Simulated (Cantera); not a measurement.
# Si + CO2 + H2 (thermal oxidation and active oxidation of silicon)

Feed: 1 mol Si, a varied amount of CO2, 4.9 mol H2, held at 13300 Pa.

These are equilibrium values from Cantera (NASA tables, ideal gas, pure condensed phases), not measurements of a reactor. Candidate condensed phases: C, C6H6, C7H8, C8H18, H2O, Si, SiC, SiO2; 123 gas species. Mutual solubility and eutectic melting of coexisting phases are not modelled. The tables hold silica as quartz up to 1696 K and as liquid above; real silica turns to tridymite and cristobalite and melts near 1996 K. The numbers say what is thermodynamically allowed, not how fast it happens.

Stable condensed phases:

```
T in °C \ n(CO2) in mol
         0.014  0.02 0.029 0.041 0.058 0.082  0.12  0.17  0.23  0.33  0.47  0.67
   1677      A     A     A     A     A     A     A     A     A     A     B     B
   1577      A     A     A     A     A     A     A     A     A     A     B     B
   1477      A     A     A     A     A     A     A     A     A     A     B     C
   1377      A     A     A     A     A     A     A     D     D     D     C     C
   1277      A     A     D     D     D     D     D     D     D     D     D     C
   1177      D     D     D     D     D     D     D     D     D     D     D     C
   1077      D     D     D     D     D     D     D     D     D     D     D     E
    977      D     D     D     D     D     D     D     D     D     D     D     E
    877      D     D     D     D     D     D     D     D     D     D     D     E
    777      D     D     D     D     D     D     D     D     D     D     D     E
    677      D     D     D     D     D     D     D     D     D     D     D     E
```

A: Si + SiC; B: SiC; C: SiC + SiO2; D: Si + SiC + SiO2; E: C + SiC + SiO2.
